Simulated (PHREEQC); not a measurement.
# Nickel, zinc or cadmium bath

Make-up at 25 °C: 0.24 mol/kgw CdSO4, 0.00042 mol/kgw Na2SO4 and 0.035 mol/kgw MnSO4. Closed to the air; pH follows from the charge balance.

Model: ion-association model, wateq4f.dat, run in PHREEQC.

Question: Give the saturation index SI = log(IAP/K) of Cd(OH)2 (Cd(OH)2), Pyrochroite (Mn(OH)2), before anything precipitates. Which could form?

Answer: Cd(OH)2 -3.62; Pyrochroite -5.84. All of them are undersaturated. (pH 5.80.)

A positive SI says that a solid can form, not how fast.
